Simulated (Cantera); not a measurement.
# Ignition delay

Mixture: C₂H₄ : O₂ : N₂ = 1 : 4.41 : 14.1 (molar parts), equivalence ratio 0.68, at 3.10 bar, adiabatic and at constant pressure. Ignition delay is the time to a rise of 400 K.

Cantera simulation using GRI-Mech 3.0 (53 species, 325 reactions); the numbers are that mechanism's predictions, not measurements. GRI-Mech 3.0 was tuned for natural gas; its chemistry of ethylene as a main component is partial and can be far from experiment.

```tsv
T0 (K)	delay (ms)
1125	3.90
1200	0.527
1275	0.0960
1350	0.0352
1425	0.0194
1500	0.0127
1575	0.00906
```

```yaml
apparent activation energy between 1425 and 1575 K: 95 kJ/mol
```
